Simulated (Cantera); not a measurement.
Feed: 1 mol SiC, 4.8 mol N2O, 410 mol H2.

Cantera equilibrium calculation (NASA polynomials, part measured and part estimated; ideal gas, pure solids and liquids). Candidate condensed phases: C, C6H6, C7H8, C8H18, H2O, Si, SiC, SiO2, Si2N2O, Si3N4; 151 gas species. The tables hold silica as quartz up to 1696 K and as liquid above; real silica turns to tridymite and cristobalite and melts near 1996 K. Kinetics and transport are ignored.

Question: What condenses at these points (T in K, P in Pa): (1575, 0.10); (1525, 2.5); (1600, 0.50); (1700, 7900); (1525, 40000)?

Answer: 
```tsv
T (K)	P in Pa	condensed phases	Si condensed (%)
1575	0.10	gas only	0.0
1525	2.5	gas only	0.0
1600	0.50	gas only	0.0
1700	7900	SiO2	71.5
1525	40000	SiO2	99.9
```
